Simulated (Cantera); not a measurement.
Source: NASA polynomial tables (part measured, part estimated), evaluated in Cantera. Values are per mole of reaction as written; species without (g) are pure solids or liquids, kept so even where they would boil at 1 bar. VO: taken at fixed stoichiometry.

Question: Between 1600 and 1725 K, where is each reaction favourable under standard conditions?
- 2 V + O₂(g) ⇌ 2 VO
- 1.333 Al + O₂(g) ⇌ 0.6667 Al₂O₃
- 1.2 Ti + O₂(g) ⇌ 0.4 Ti₃O₅

Answer: 
- 2 V + O₂(g) ⇌ 2 VO: ΔG° is -595 kJ at 1600 K and -576 kJ at 1725 K; it stays negative (K > 1). ΔH° is -828 kJ and ΔS° -146 J/K at 1725 K.
- 1.333 Al + O₂(g) ⇌ 0.6667 Al₂O₃: ΔG° is -776 kJ at 1600 K and -749 kJ at 1725 K; it stays negative (K > 1). ΔH° is -1123 kJ and ΔS° -217 J/K at 1725 K.
- 1.2 Ti + O₂(g) ⇌ 0.4 Ti₃O₅: ΔG° is -704 kJ at 1600 K and -684 kJ at 1725 K; it stays negative (K > 1). ΔH° is -965 kJ and ΔS° -163 J/K at 1725 K.
